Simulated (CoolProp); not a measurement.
CF3OCH3 (HFE-143m) at several states: density (kg/m³) from the reference equation and from simpler models built on Tc = 104.8 °C, pc = 3645 kPa, ω = 0.289; each cubic takes its own stable root.

Model: reference Helmholtz-energy equation of state, Akasaka 2012, in CoolProp.

```
T (°C)  p (kPa)   phase   reference  van der Waals  Redlich-Kwong  Soave-Redlich-Kwong  Peng-Robinson
------  -------  ------  ----------  -------------  -------------  -------------------  -------------
79.55      75.2     gas       2.591          2.584          2.588                2.588          2.591
-10.75      153     gas       7.481          7.233     (withheld)                7.355          7.371
-8.15       548  liquid  (withheld)          28.10          960.5                 1006           1138
-24.95      366  liquid        1241          19.41           1004           (withheld)           1182
107.05     28.5     gas      0.9045         0.9040         0.9043               0.9043         0.9046
18.25      21.6     gas      0.8970         0.8948         0.8956               0.8960         0.8963
```

Fill in the missing entries.


- -10.75, Redlich-Kwong: 7.314
- -8.15, reference: 1195
- -24.95, Soave-Redlich-Kwong: 1046

At some of these states van der Waals gives the other phase, because its saturation line lies elsewhere.
